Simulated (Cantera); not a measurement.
Standard-state values (1 bar) from the NASA 1993 polynomials, evaluated with Cantera. Values are per mole of reaction as written; species without (g) are pure solids or liquids, kept so even where they would boil at 1 bar. The tables' values for BOCl are old estimates.

Problem. Between 623 and 2223 K, where is each reaction favourable under standard conditions?
- NO2(g) + Cl(g) + B ⇌ NO(g) + BOCl(g)

Solution. 
- NO2(g) + Cl(g) + B ⇌ NO(g) + BOCl(g): ΔG° is -404 kJ at 623 K and -451 kJ at 2223 K; it stays negative (K > 1). ΔH° is -396 kJ and ΔS° 25 J/K at 2223 K.
